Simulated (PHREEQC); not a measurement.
NaOH is added in steps, without added water, to 1 kg of water holding 0.12 mol NaBr and 0.00021 mol MgCl2, at 20 °C. O2 is buffered at 0.21 atm. No CO2 enters from the air. Nothing may precipitate in this run.

Base run: PHREEQC, ion-association model, wateq4f.dat. Each further column changes one thing. The table gives pH.

```json
[
 {"NaOH added (mol)": "0", "base": "7.06", "diluted 100-fold with water": "7.08", "temperature from 20 to 60 °C": "6.49", "MgCl2 replaced by Mg(NO3)2 at the same molality": "7.06", "solids may form": "7.06"},
 {"NaOH added (mol)": "0.0018", "base": "11.29", "diluted 100-fold with water": "11.40", "temperature from 20 to 60 °C": "10.14", "MgCl2 replaced by Mg(NO3)2 at the same molality": "11.29", "solids may form": "11.19"},
 {"NaOH added (mol)": "0.0033", "base": "11.55", "diluted 100-fold with water": "11.66", "temperature from 20 to 60 °C": "10.40", "MgCl2 replaced by Mg(NO3)2 at the same molality": "11.55", "solids may form": "11.50"},
 {"NaOH added (mol)": "0.0051", "base": "11.74", "diluted 100-fold with water": "11.84", "temperature from 20 to 60 °C": "10.60", "MgCl2 replaced by Mg(NO3)2 at the same molality": "11.74", "solids may form": "11.71"},
 {"NaOH added (mol)": "0.0069", "base": "11.87", "diluted 100-fold with water": "11.97", "temperature from 20 to 60 °C": "10.73", "MgCl2 replaced by Mg(NO3)2 at the same molality": "11.87", "solids may form": "11.85"},
 {"NaOH added (mol)": "0.0087", "base": "11.98", "diluted 100-fold with water": "12.06", "temperature from 20 to 60 °C": "10.83", "MgCl2 replaced by Mg(NO3)2 at the same molality": "11.98", "solids may form": "11.96"},
 {"NaOH added (mol)": "0.0102", "base": "12.04", "diluted 100-fold with water": "12.13", "temperature from 20 to 60 °C": "10.90", "MgCl2 replaced by Mg(NO3)2 at the same molality": "12.04", "solids may form": "12.03"},
 {"NaOH added (mol)": "0.012", "base": "12.12", "diluted 100-fold with water": "12.20", "temperature from 20 to 60 °C": "10.97", "MgCl2 replaced by Mg(NO3)2 at the same molality": "12.12", "solids may form": "12.10"}
]
```

In at least one series the solution becomes supersaturated in solids that the run did not let form, among them Brucite. Constants without temperature data keep their 25 °C values here.  Solids allowed in the column 'solids may form': Brucite, Halite.
